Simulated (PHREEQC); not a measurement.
Brine

Dissolve 0.16 mol/kgw Na2SO4, 0.0022 mol/kgw K2SO4 and 0.018 mol/kgw KBr at 56 °C. Closed to the air; pH follows from the charge balance.

Computed with PHREEQC (Pitzer model, pitzer.dat).

Problem. Give the saturation index SI = log(IAP/K) of Mirabilite (Na2SO4:10H2O), Arcanite (K2SO4), Thenardite (Na2SO4), before anything precipitates. Which could form?

Solution. Mirabilite -2.87; Arcanite -3.80; Thenardite -2.60. All of them are undersaturated.

Away from 25 °C the constants follow the database's enthalpies or fits; those with neither stay at their 25 °C values.

A positive SI says that a solid can form, not how fast.
